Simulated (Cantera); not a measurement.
Charge: 1 mol Si, a varied amount of N2O, 620 mol N2, held at 1 atm.

Cantera equilibrium calculation (NASA polynomials, part measured and part estimated; ideal gas, pure solids and liquids). Candidate condensed phases: Si, SiO2, Si2N2O, Si3N4; 16 gas species. Mutual solubility and eutectic melting of coexisting phases are not modelled. The tables hold silica as quartz up to 1696 K and as liquid above; real silica turns to tridymite and cristobalite and melts near 1996 K. Kinetics and transport are ignored.

### Question
What condenses at these points (T in K, n(N2O) in mol): (1973, 1.2); (2073, 0.91); (1473, 0.91); (1973, 1); (1173, 1); (1573, 0.36); (1573, 0.47); (1073, 0.8)?

### Answer
```tsv
T (K)	n(N2O) in mol	condensed phases	Si condensed (%)
1973	1.2	SiO2	20.0
2073	0.91	Si3N4	3.8
1473	0.91	SiO2 + Si2N2O	99.9
1973	1	gas only	0.0
1173	1	SiO2 + Si2N2O	100.0
1573	0.36	Si2N2O + Si3N4	100.0
1573	0.47	Si2N2O + Si3N4	100.0
1073	0.8	SiO2 + Si2N2O	100.0
```
